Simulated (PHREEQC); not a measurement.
# Brine: speciation

Solution (25 °C): 0.16 mol Na2SO4 and 0.18 mol LiCl per kg of water. Closed to the air; pH follows from the charge balance.

Model: ion-association model, wateq4f.dat, run in PHREEQC.

Give the saturation index SI = log(IAP/K) of Mirabilite (Na2SO4:10H2O), Halite (NaCl), before anything precipitates. Which could form?

Mirabilite -1.99; Halite -3.22. All of them are undersaturated.
